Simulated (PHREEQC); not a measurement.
PHREEQC input (Pitzer model, pitzer.dat):

```
SOLUTION 1
  temp 25
  units mmol/kgw
  pH 7 charge
  C(4) 4.2056
  K 8.4
END
```

Output (species under 1e-12 mol/kgw left out):

```
Initial solution 1.

-----------------------------Solution composition------------------------------

	Elements           Molality       Moles

	C(4)              4.206e-03   4.206e-03
	K                 8.400e-03   8.400e-03

----------------------------Description of solution----------------------------

                                       pH  =  10.837      Charge balance
                                       pe  =   4.000
    Specific Conductance (µS/cm,  25°C)  = 1168
                        Density (g/cm³)  =   0.99756
                               Volume (L)  =   1.00305
                        Activity of water  =   1.000
                 Ionic strength (mol/kgw)  =   1.182e-02
                       Mass of water (kg)  =   1.000e+00
                 Total alkalinity (eq/kg)  =   8.400e-03
                       Total CO2 (mol/kg)  =   4.206e-03
                       Temperature (°C)  =  25.00
                  Electrical balance (eq)  =   2.054e-11
 Percent error, 100*(Cat-|An|)/(Cat+|An|)  =   0.00
                               Iterations  =  12
                         Gamma iterations  =   3
                      Osmotic coefficient  =   0.93921
                         Density of water  =   0.99704
                                  Total H  = 1.110140e+02
                                  Total O  = 5.551961e+01

----------------------------Distribution of species----------------------------

                                                    MacInnes  MacInnes
                                MacInnes       Log       Log       Log    mole V
   Species          Molality    Activity  Molality  Activity     Gamma  cm³/mol

   OH-             7.758e-04   6.960e-04    -3.110    -3.157    -0.047     -4.02
   H+              1.649e-11   1.454e-11   -10.783   -10.837    -0.055      0.00
   H2O             5.551e+01   9.998e-01     1.744    -0.000     0.000     18.07
C(4)          4.206e-03
   CO3-2           3.419e-03   2.215e-03    -2.466    -2.655    -0.188     -3.46
   HCO3-           7.869e-04   7.034e-04    -3.104    -3.153    -0.049     24.84
   CO2             2.244e-08   2.246e-08    -7.649    -7.649     0.000     34.43
K             8.400e-03
   K+              8.400e-03   7.483e-03    -2.076    -2.126    -0.050      9.08

------------------------------Saturation indices-------------------------------

  Phase               SI** log IAP   log K(298 K,   1 atm)

  CO2(g)           -6.18     -7.65   -1.47  CO2
  H2O(g)           -1.50     -0.00    1.50  H2O
  Kalicinite       -5.68    -15.62   -9.94  KHCO3

**For a gas, SI = log10(fugacity). Fugacity = pressure * phi / 1 atm.
  For ideal gases, phi = 1.
```

This is a speciation only: nothing precipitates in the calculation. Species that the database lacks are ignored. Rows of some solids may be left out of the saturation table. The pe isn't typed and stays at its default of 4, so the indices of metals, sulfur and redox gases mean little.
